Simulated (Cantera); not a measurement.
**Reactions in the system H-Hg-O**

Standard-state values (1 bar) from the NASA 1993 polynomials, evaluated with Cantera. Values are per mole of reaction as written; species without (g) are pure solids or liquids, kept so even where they would boil at 1 bar.

2 HgO + H2(g) ⇌ 2 Hg + H2O2(g)

| T (K) | ΔH° (kJ) | ΔS° (J/K) | ΔG° (kJ) | log10 K |
|---|---|---|---|---|
| 300 | 45.2 | 115.2 | 10.7 | -1.86 |
| 523 | 39.7 | 101.8 | -13.5 | 1.35 |
| 573 | 38.3 | 99.1 | -18.5 | 1.69 |
| 623 | 36.8 | 96.6 | -23.4 | 1.96 |
| 673 | 35.3 | 94.3 | -28.2 | 2.19 |
| 723 | 33.7 | 92.1 | -32.8 | 2.37 |
| 773 | 32.2 | 90.0 | -37.4 | 2.53 |
